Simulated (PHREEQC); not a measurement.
0.041 g of hydrous ferric oxide (600 m²/g; 0.2 weak and 0.005 strong sites per Fe, Dzombak-Morel constants, diffuse double layer) in 1 kg of water with 0.1 mol/kgw of an inert sodium salt and 4.4e-06 mol/kgw SrCl2 and 1.3e-07 mol/kgw CdCl2, at 25 °C; the pH is set by adding NaOH or the inert anion's acid. O2 is buffered at 0.21 atm. No CO2 enters from the air. Nothing may precipitate in this run.

Base run: PHREEQC, ion-association model, wateq4f.dat. Each further column changes one thing. The table gives Sr sorbed (%).

```
pH    base  no electrostatic term (-no_edl)  background salt from 0.1 to 0.01 mol/kgw  oxide from 0.041 to 0.21 g/kgw  0.00028 mol/kgw CuSO4 added
----  ----  -------------------------------  ----------------------------------------  ------------------------------  ---------------------------
4      0.0                              0.0                                       0.0                             0.0                          0.0
4.5    0.0                              0.0                                       0.0                             0.0                          0.0
5.5    0.0                              0.1                                       0.0                             0.0                          0.0
6      0.0                              0.4                                       0.0                             0.0                          0.0
7      0.1                                ?                                       0.1                             0.6                          0.0
7.5    0.7                              4.6                                       0.8                               ?                          0.0
8.5   15.6                                ?                                      22.6                            54.3                          0.0
9     34.5                              4.0                                      43.9                            85.9                          0.0
10    77.6                              1.5                                      90.5                            99.3                          1.0
10.5  93.7                                ?                                      98.4                            99.8                          8.2
11.5  99.5                              3.1                                      99.9                           100.0                         85.4
12    99.8                              7.4                                     100.0                           100.0                         97.5
```

**Question.** Fill in the missing entries.

**Answer.** 
- 7, no electrostatic term (-no_edl): 2.7
- 7.5, oxide from 0.041 to 0.21 g/kgw: 3.5
- 8.5, no electrostatic term (-no_edl): 5.4
- 10.5, no electrostatic term (-no_edl): 1.2

 In at least one series the solution becomes supersaturated in solids that the run did not let form, among them Tenorite, Brochantite, Antlerite. The database's constant for dissolved Cu(OH)2 is higher than later reviews accept.
